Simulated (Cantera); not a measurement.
Predominance diagram of Ti at 975 K against the partial pressures of O2 and N2 (log10, bar). Cantera with NASA thermochemical tables; ideal gases at 1 bar, condensed phases pure. Candidates: Ti(α), TiN(s), TiO(s), TiO2(rutile), Ti2O3(s), Ti3O5(s), Ti4O7(s). Only these pure phases compete in this equilibrium. TiN, TiO: taken at fixed stoichiometry. Not in the tables: Magnéli phases beyond Ti4O7, Ti2N.

```
log p(N2) \ log p(O2)
        columns: -29, -27.6, -26.1, -24.6, -23.2, -21.8, -20.3, -18.8, -17.4, -16, -14.5, -13, -11.6, -10.2, -8.7, -7.2, -5.8, -4.4, -2.9, -1.4, 0
      1  A A B B B B B B B B B B B B B B B B B B B
   -0.3  A B B B B B B B B B B B B B B B B B B B B
   -1.7  A B B B B B B B B B B B B B B B B B B B B
     -3  B B B B B B B B B B B B B B B B B B B B B
   -4.3  B B B B B B B B B B B B B B B B B B B B B
   -5.7  B B B B B B B B B B B B B B B B B B B B B
     -7  B B B B B B B B B B B B B B B B B B B B B
   -8.3  B B B B B B B B B B B B B B B B B B B B B
   -9.7  B B B B B B B B B B B B B B B B B B B B B
    -11  B B B B B B B B B B B B B B B B B B B B B
  -12.3  B B B B B B B B B B B B B B B B B B B B B
  -13.7  B B B B B B B B B B B B B B B B B B B B B
    -15  B B B B B B B B B B B B B B B B B B B B B
```

A: TiN(s); B: TiO2(rutile).
